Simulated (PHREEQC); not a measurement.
Brine

Dissolve 0.15 mol/kgw MgCl2 and 0.022 mol/kgw Na2B4O7 at 25 °C. Closed to the air; pH follows from the charge balance.

Computed with PHREEQC (Pitzer model, pitzer.dat).

**Question.** Give the saturation index SI = log(IAP/K) of NaBO2:4H2O (NaBO2:4H2O), Brucite (Mg(OH)2), NaB5O8:5H2O (NaB5O8:5H2O), Halite (NaCl), Borax (Na2(B4O5(OH)4):8H2O), Boric_acid,s (B(OH)3), before anything precipitates. Which could form?

**Answer.** NaBO2:4H2O -3.77; Brucite -1.14; NaB5O8:5H2O -5.66; Halite -3.78; Borax -3.65; Boric_acid,s -1.37. All of them are undersaturated. (pH 8.70.)
